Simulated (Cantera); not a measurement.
A perfectly stirred reactor is fed with 4.61 % C2H4, 13.8 % O2, 81.6 % N2, equivalence ratio 1.0, at 0.300 bar; it is adiabatic with a 675 K inlet, and is followed from long to short residence time, starting on the burning branch (τ in s: 0.099, 0.042, 0.018, 0.0078, 0.0033, 0.0014, 0.00061, 0.00026, 0.00011, 4.7e-05, 2e-05, 8.6e-06).

Detailed kinetics in Cantera: GRI-Mech 3.0 (53 species, 325 reactions). GRI-Mech 3.0 was tuned for natural gas; its chemistry of ethylene as a main component is partial and can be far from experiment.

**Question.** Predict: blow-out, bracketed by the residence times tried; x(C2H4) at τ = 99.0 ms; x(O2) at τ = 99.0 ms; x(H2O) at τ = 99.0 ms; x(CO2) at τ = 99.0 ms; x(NO) at τ = 99.0 ms; x(C2H4) at τ = 0.610 ms; x(O2) at τ = 0.610 ms; x(H2O) at τ = 0.610 ms; x(CO2) at τ = 0.610 ms; x(NO) at τ = 0.610 ms.

**Answer.** blow-out, bracketed by the residence times tried: burning at 0.260 ms, out at 0.110 ms
x(C2H4) at τ = 99.0 ms: 2.58e-6
x(O2) at τ = 99.0 ms: 0.0106
x(H2O) at τ = 99.0 ms: 0.0830
x(CO2) at τ = 99.0 ms: 0.0712
x(NO) at τ = 99.0 ms: 0.000587
x(C2H4) at τ = 0.610 ms: 0.000176
x(O2) at τ = 0.610 ms: 0.0240
x(H2O) at τ = 0.610 ms: 0.0690
x(CO2) at τ = 0.610 ms: 0.0496
x(NO) at τ = 0.610 ms: 3.88e-5
